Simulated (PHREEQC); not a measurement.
Consider water at 75 °C with 1.8 mmol/kgw MnSO4, 36 mmol/kgw CuCl2, 0.036 mmol/kgw HCl and 0.31 mmol/kgw Na2SO4. Closed to the air; pH follows from the charge balance.

All values are PHREEQC results (ion-association model, wateq4f.dat), not measurements.

**Question.** Give the saturation index SI = log(IAP/K) of Cu(OH)2 (Cu(OH)2), Atacamite (Cu2(OH)3Cl), Chalcanthite (CuSO4:5H2O), Tenorite (CuO), before anything precipitates. Which could form?

**Answer.** Cu(OH)2 -1.16; Atacamite +1.06; Chalcanthite -2.98; Tenorite -0.14. Supersaturated: Atacamite. (pH 3.96.)

Away from 25 °C the constants follow the database's enthalpies or fits; those with neither stay at their 25 °C values.
